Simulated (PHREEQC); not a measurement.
MgCl2 is added in steps, without added water, to 1 kg of water holding 0.0045 mol NaHSO4, 0.019 mol Na2CO3 and 0.019 mol KCl, at 55 °C. Oxygen alone is held at its pressure in air (log pO2 = -0.68). No CO2 enters from the air. Only these solids could form: Brucite, Magnesite, Halite, Mirabilite, Epsomite, Nahcolite, Natron.

Base run: PHREEQC, ion-association model, wateq4f.dat. Each further column changes one thing. The table gives pH.

| MgCl2 added (mol) | base | KCl from 0.019 to 0.19 mol/kgw | 0.00052 mol/kgw MgSO4 added | no solid may form |
|---|---|---|---|---|
| 0 | 9.97 | 9.91 | 9.96 | 9.97 |
| 0.00175 | 9.92 | 9.86 | 9.90 | 9.93 |
| 0.0035 | 9.86 | 9.80 | 9.84 | 9.90 |
| 0.00525 | 9.79 | 9.73 | 9.76 | 9.86 |
| 0.006125 | 9.74 | 9.69 | 9.72 | 9.84 |
| 0.007875 | 9.65 | 9.59 | 9.61 | 9.81 |
| 0.009625 | 9.52 | 9.47 | 9.47 | 9.78 |
| 0.01137 | 9.33 | 9.28 | 9.25 | 9.74 |
| 0.01312 | 8.99 | 8.95 | 8.81 | 9.71 |
| 0.01487 | 8.01 | 8.07 | 7.75 | 9.68 |
| 0.01575 | 7.62 | 7.70 | 7.49 | 9.67 |
| 0.0175 | 7.28 | 7.37 | 7.23 | 9.64 |
| 0.01925 | 7.11 | 7.19 | 7.07 | 9.61 |
| 0.021 | 6.99 | 7.07 | 6.97 | 9.59 |

Away from 25 °C the constants follow the database's enthalpies or fits; those with neither stay at their 25 °C values. In at least one series the solution becomes supersaturated in solids that the run did not let form, among them Brucite, Magnesite.
